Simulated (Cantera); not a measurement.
A perfectly stirred reactor is fed with 0.563 % CH4, 0.247 % O2, 98.8 % N2, 0.356 % H2, equivalence ratio 5.3, at 4800 Torr; it is held at 1300 K, and followed from long to short residence time.

Detailed kinetics in Cantera: GRI-Mech 3.0 (53 species, 325 reactions).

Problem. Predict: x(CH4) at τ = 8.50 s; x(O2) at τ = 8.50 s; x(CH2O) at τ = 8.50 s; x(CH4) at τ = 0.240 s; x(O2) at τ = 0.240 s; x(CH2O) at τ = 0.240 s; x(H2O2) at τ = 0.240 s.

Solution. x(CH4) at τ = 8.50 s: 0.00348
x(O2) at τ = 8.50 s: 0.000144
x(CH2O) at τ = 8.50 s: 9.42e-7
x(CH4) at τ = 0.240 s: 0.00417
x(O2) at τ = 0.240 s: 0.00105
x(CH2O) at τ = 0.240 s: 9.63e-6
x(H2O2) at τ = 0.240 s: 2.17e-9
